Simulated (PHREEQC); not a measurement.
PHREEQC input (Pitzer model, pitzer.dat):

```
SOLUTION 1
  temp 25
  units mol/kgw
  pH 7 charge
  Cl 1.61
  Na 1.4
  Ba 0.055
  Li 0.1
END
```

Output (species under 1e-10 mol/kgw left out):

```
Initial solution 1.

-----------------------------Solution composition------------------------------

	Elements           Molality       Moles

	Ba                5.500e-02   5.500e-02
	Cl                1.610e+00   1.610e+00
	Li                1.000e-01   1.000e-01
	Na                1.400e+00   1.400e+00

----------------------------Description of solution----------------------------

                                       pH  =   6.813      Charge balance
                                       pe  =   4.000
    Specific Conductance (µS/cm,  25°C)  = 112161
                        Density (g/cm³)  =   1.06215
                               Volume (L)  =   1.03329
                        Activity of water  =   0.946
                 Ionic strength (mol/kgw)  =   1.665e+00
                       Mass of water (kg)  =   1.000e+00
                 Total alkalinity (eq/kg)  =   2.616e-17
                       Temperature (°C)  =  25.00
                  Electrical balance (eq)  =   7.715e-14
 Percent error, 100*(Cat-|An|)/(Cat+|An|)  =   0.00
                               Iterations  =   6
                         Gamma iterations  =   4
                      Osmotic coefficient  =   0.97385
                         Density of water  =   0.99704
                                  Total H  = 1.110124e+02
                                  Total O  = 5.550622e+01

----------------------------Distribution of species----------------------------

                                                    MacInnes  MacInnes
                                MacInnes       Log       Log       Log    mole V
   Species          Molality    Activity  Molality  Activity     Gamma  cm³/mol

   OH-             1.316e-07   6.221e-08    -6.881    -7.206    -0.326     -1.11
   H+              1.316e-07   1.539e-07    -6.881    -6.813     0.068      0.00
   H2O             5.551e+01   9.460e-01     1.744    -0.024     0.000     18.07
Ba            5.500e-02
   Ba+2            5.500e-02   1.398e-02    -1.260    -1.854    -0.595     -9.93
Cl            1.610e+00
   Cl-             1.610e+00   9.332e-01     0.207    -0.030    -0.237     19.19
Li            1.000e-01
   Li+             1.000e-01   9.905e-02    -1.000    -1.004    -0.004     -0.36
Na            1.400e+00
   Na+             1.400e+00   1.072e+00     0.146     0.030    -0.116      0.01

------------------------------Saturation indices-------------------------------

  Phase               SI** log IAP   log K(298 K,   1 atm)

  H2O(g)           -1.53     -0.02    1.50  H2O
  Halite           -1.58      0.00    1.58  NaCl

**For a gas, SI = log10(fugacity). Fugacity = pressure * phi / 1 atm.
  For ideal gases, phi = 1.
```

Precipitation was switched off in this run. Rows of some solids may be left out of the saturation table. The pe isn't typed and stays at its default of 4, so the indices of metals, sulfur and redox gases mean little.
